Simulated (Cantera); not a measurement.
Standard-state values (1 bar) from the NASA 1993 polynomials, evaluated with Cantera. Values are per mole of reaction as written; species without (g) are pure solids or liquids, kept so even where they would boil at 1 bar.

6 N(g) + Ti2O3 → 2 Ti + 3 N2O(g)

```tsv
T (K)	ΔH° (kJ)	ΔS° (J/K)	ΔG° (kJ)	log10 K	condensed phases
300	-1070.5	-276.2	-987.7	171.97	Ti2O3(s), Ti(α)
725	-1097.1	-331.4	-856.8	61.73	Ti2O3(s), Ti(α)
800	-1100.9	-336.5	-831.8	54.31	Ti2O3(s), Ti(α)
875	-1104.5	-340.8	-806.4	48.14	Ti2O3(s), Ti(α)
950	-1107.8	-344.4	-780.7	42.92	Ti2O3(s), Ti(α)
1025	(withheld)	(withheld)	(withheld)	(withheld)	Ti2O3(s), Ti(α)
1100	(withheld)	(withheld)	(withheld)	(withheld)	Ti2O3(s), Ti(α)
1175	(withheld)	(withheld)	(withheld)	(withheld)	Ti2O3(s), Ti(β)
```

Question: What belongs in the gaps?

Answer: 
- 1025, ΔH° (kJ): -1110.9
- 1025, ΔS° (J/K): -347.5
- 1025, ΔG° (kJ): -754.7
- 1025, log10 K: 38.46
- 1100, ΔH° (kJ): -1113.3
- 1100, ΔS° (J/K): -349.7
- 1100, ΔG° (kJ): -728.6
- 1100, log10 K: 34.60
- 1175, ΔH° (kJ): -1107.7
- 1175, ΔS° (J/K): -344.9
- 1175, ΔG° (kJ): -702.4
- 1175, log10 K: 31.23
